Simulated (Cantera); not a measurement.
Predominance diagram of Fe at 1575 K against the partial pressures of O₂ and S₂ (log10, bar). Standard-state values (1 bar) from the NASA 1993 polynomials, evaluated with Cantera. Candidates: Fe(γ), FeO(s), FeS(l), Fe₂O₃(s), Fe₃O₄(s). Only these pure phases compete in this equilibrium. FeO, FeS: taken at fixed stoichiometry.

### Question
Which phase is stable at these pairs, and which metal-bearing vapour leads over it? (-6.9, -9.3); (-8.3, -9.3); (-4.2, -6.5); (-6.9, -10.2); (-6.2, -6.5); (-8.3, -13); (-2.1, -12.1)

### Answer
| log p(O₂) | log p(S₂) | phase | chief vapour | log p (bar) |
|---|---|---|---|---|
| -6.9 | -9.3 | Fe₃O₄(s) | Fe | -8.4 |
| -8.3 | -9.3 | FeO(s) | Fe | -7.7 |
| -4.2 | -6.5 | Fe₃O₄(s) | FeO | -9.3 |
| -6.9 | -10.2 | Fe₃O₄(s) | Fe | -8.4 |
| -6.2 | -6.5 | Fe₃O₄(s) | Fe | -8.9 |
| -8.3 | -13 | FeO(s) | Fe | -7.7 |
| -2.1 | -12.1 | Fe₃O₄(s) | FeO | -9.6 |
